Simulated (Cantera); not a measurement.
Source: NASA polynomial tables (part measured, part estimated), evaluated in Cantera. Values are per mole of reaction as written; species without (g) are pure solids or liquids, kept so even where they would boil at 1 bar. ZrN: taken at fixed stoichiometry.

Between 2100 and 2475 K, where is each reaction favourable under standard conditions?
- H2O(g) + 2 ZrN → 2 H(g) + N2O(g) + 2 Zr


- H2O(g) + 2 ZrN → 2 H(g) + N2O(g) + 2 Zr: ΔG° is 912 kJ at 2100 K and 798 kJ at 2475 K; it stays positive (K < 1). ΔH° is 1553 kJ and ΔS° 305 J/K at 2475 K.
